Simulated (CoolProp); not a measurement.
A simple Rankine cycle with R1234ze(Z): condensing at 298.15 K, boiler at 0.587 MPa, turbine inlet 352.9 K, turbine efficiency 0.8, pump efficiency 0.7, no recuperator. Each further row changes one setting.

The numbers come from the reference Helmholtz-energy equation of state, Akasaka 2019 in CoolProp.

```tsv
case	thermal efficiency (%)	net work (kJ/kg)	heat in (kJ/kg)	turbine exit temperature (K)	volume ratio over the turbine
as stated	8.4	20.6	247	320.4	3.28
turbine inlet 372.9 K	8.4	22.4	268	341.2	3.24
condensing temperature 290.15 K	9.9	25.5	257	313.6	4.31
boiler pressure 0.411 MPa	6.1	15.2	251	331.1	2.27
turbine efficiency 0.7	7.3	18.0	247	323.3	3.31
```
